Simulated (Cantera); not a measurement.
A closed system holds: 1 mol TEOS, a varied amount of H2O, 41 mol H2, at 9.40 Pa.

These are equilibrium values from Cantera (NASA tables, ideal gas, pure condensed phases), not measurements of a reactor. Candidate condensed phases: C, C6H6, C7H8, C8H18, H2O, Si, SiC, SiO2; 123 gas species. The feed counts by its element totals alone. Mutual solubility and eutectic melting of coexisting phases are not modelled. The tables hold silica as quartz up to 1696 K and as liquid above; real silica turns to tridymite and cristobalite and melts near 1996 K. Equilibrium is a limit: real reactors are often held back by kinetics, nucleation or transport.

### Question
What condenses at these points (T in K, n(H2O) in mol): (1923, 7); (1848, 3.4); (1923, 7.9); (1248, 4.3); (1323, 8.8); (1473, 3.4); (1623, 1.6); (1473, 11)?

### Answer
```json
[
 {"T (K)": "1923", "n(H2O) in mol": "7", "condensed phases": "gas only", "Si condensed (%)": "0.0"},
 {"T (K)": "1848", "n(H2O) in mol": "3.4", "condensed phases": "SiC", "Si condensed (%)": "69.0"},
 {"T (K)": "1923", "n(H2O) in mol": "7.9", "condensed phases": "gas only", "Si condensed (%)": "0.0"},
 {"T (K)": "1248", "n(H2O) in mol": "4.3", "condensed phases": "SiC + SiO2", "Si condensed (%)": "84.0"},
 {"T (K)": "1323", "n(H2O) in mol": "8.8", "condensed phases": "SiO2", "Si condensed (%)": "100.0"},
 {"T (K)": "1473", "n(H2O) in mol": "3.4", "condensed phases": "SiC", "Si condensed (%)": "80.0"},
 {"T (K)": "1623", "n(H2O) in mol": "1.6", "condensed phases": "C + SiC", "Si condensed (%)": "98.1"},
 {"T (K)": "1473", "n(H2O) in mol": "11", "condensed phases": "SiO2", "Si condensed (%)": "99.3"}
]
```
